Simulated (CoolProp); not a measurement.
The fluid at 293.15 K and 0.742 MPa is compressed adiabatically to 3.43 MPa with isentropic efficiency 1. The same conditions are run with several fluids, on thermodynamics alone (safety and materials aside).

Computed with CoolProp (reference Helmholtz-energy equation of state of each fluid (R1123: Akasaka 2020; hydrogen chloride: Thol 2018; CHF3 (R23): Penoncello 2003; R13: Platzer 1990)). The equations of Platzer and Polt are older, rougher fits.

Task: Rank R1123, hydrogen chloride, CHF3 (R23), R13 by work (kJ/kg), highest first.

Result: hydrogen chloride (122), CHF3 (R23) (55.6), R1123 (43.1), R13 (35.1)

| fluid | final temperature (K) | final density (kg/m³) |
|---|---|---|
| R1123 | 364.0 | 119 |
| hydrogen chloride | 456.1 | 34.8 |
| CHF3 (R23) | 379.8 | 85.7 |
| R13 | 363.7 | 143 |
